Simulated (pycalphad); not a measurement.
## Phase fractions of Ti-4.19Si (at.%)

Source of the numbers: pycalphad with the COST 507 light-alloy database (1999); pressure 1 atm. The database dates from 1999; later assessments differ in places, in temperatures and in the compounds included. Amounts are mole fractions of atoms. Diffusion is slow at the low end, where real alloys seldom reach equilibrium.

```json
[
 {"T (K)": "1900", "LIQUID": "1.000", "BCC_A2": "-", "SI3TI5": "-", "SITI3": "-", "HCP_A3": "-"},
 {"T (K)": "1800", "LIQUID": "0.487", "BCC_A2": "0.513", "SI3TI5": "-", "SITI3": "-", "HCP_A3": "-"},
 {"T (K)": "1700", "LIQUID": "0.208", "BCC_A2": "0.792", "SI3TI5": "-", "SITI3": "-", "HCP_A3": "-"},
 {"T (K)": "1600", "LIQUID": "-", "BCC_A2": "1.000", "SI3TI5": "-", "SITI3": "-", "HCP_A3": "-"},
 {"T (K)": "1500", "LIQUID": "-", "BCC_A2": "0.997", "SI3TI5": "0.003", "SITI3": "-", "HCP_A3": "-"},
 {"T (K)": "1400", "LIQUID": "-", "BCC_A2": "0.956", "SI3TI5": "-", "SITI3": "0.044", "HCP_A3": "-"},
 {"T (K)": "1300", "LIQUID": "-", "BCC_A2": "[?]", "SI3TI5": "-", "SITI3": "[?]", "HCP_A3": "-"},
 {"T (K)": "1200", "LIQUID": "-", "BCC_A2": "0.887", "SI3TI5": "-", "SITI3": "0.113", "HCP_A3": "-"},
 {"T (K)": "1100", "LIQUID": "-", "BCC_A2": "-", "SI3TI5": "-", "SITI3": "0.151", "HCP_A3": "0.849"},
 {"T (K)": "1000", "LIQUID": "-", "BCC_A2": "-", "SI3TI5": "-", "SITI3": "0.152", "HCP_A3": "0.848"},
 {"T (K)": "900", "LIQUID": "-", "BCC_A2": "-", "SI3TI5": "-", "SITI3": "0.153", "HCP_A3": "0.847"},
 {"T (K)": "800", "LIQUID": "-", "BCC_A2": "-", "SI3TI5": "-", "SITI3": "0.155", "HCP_A3": "0.845"},
 {"T (K)": "700", "LIQUID": "-", "BCC_A2": "-", "SI3TI5": "-", "SITI3": "[?]", "HCP_A3": "[?]"},
 {"T (K)": "600", "LIQUID": "-", "BCC_A2": "-", "SI3TI5": "-", "SITI3": "0.158", "HCP_A3": "0.842"},
 {"T (K)": "500", "LIQUID": "-", "BCC_A2": "-", "SI3TI5": "-", "SITI3": "0.160", "HCP_A3": "0.840"}
]
```

**Question.** What belongs in the gaps?

**Answer.** 
- 1300, BCC_A2: 0.917
- 1300, SITI3: 0.083
- 700, SITI3: 0.156
- 700, HCP_A3: 0.844

Database names, with the compositions (at.%) that they take in these runs: SI3TI5: Ti 64 Si 36; SITI3: Ti 75 Si 25. BCC_A2 is bcc; HCP_A3 is hcp.
